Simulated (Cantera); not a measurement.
## Gas activation for diamond growth

An isothermal, constant-pressure homogeneous reactor starts with 1.42 % CH4, 94.6 % H2, 2.74 % CO2, 1.23 % N2, at 1675 K and 10000 Pa.

Cantera simulation using GRI-Mech 3.0 (53 species, 325 reactions); the numbers are that mechanism's predictions, not measurements.

| t (s) | x CH4 | x H2 | x CO2 | x C2H6 | x H2O2 |
|---|---|---|---|---|---|
| 2.00e-6 | 0.0142 | 0.946 | 0.0274 | <1e-12 | <1e-12 |
| 1.03e-5 | 0.0142 | 0.946 | 0.0274 | <1e-12 | <1e-12 |
| 5.28e-5 | 0.0142 | 0.946 | 0.0274 | 1.99e-12 | <1e-12 |
| 0.000271 | 0.0142 | 0.946 | 0.0274 | 1.84e-10 | <1e-12 |
| 0.00139 | 0.0142 | 0.946 | 0.0274 | 1.23e-8 | <1e-12 |
| 0.00717 | 0.0141 | 0.945 | 0.0265 | 2.59e-7 | <1e-12 |
| 0.0368 | 0.0138 | 0.936 | 0.0170 | 6.56e-7 | <1e-12 |
| 0.189 | 0.0124 | 0.921 | 0.00154 | 5.45e-7 | <1e-12 |
| 0.973 | 0.00802 | 0.922 | 0.000239 | 2.36e-7 | <1e-12 |
| 5.00 | 0.00324 | 0.926 | 0.000235 | 4.21e-8 | <1e-12 |
x: mole fraction; the columns are a selection and need not sum to one.

Equilibrium at this temperature and pressure: CH4 1.70e-8, H2 0.935, CO2 0.000165, C2H6 <1e-12, H2O2 <1e-12 (gas phase only).
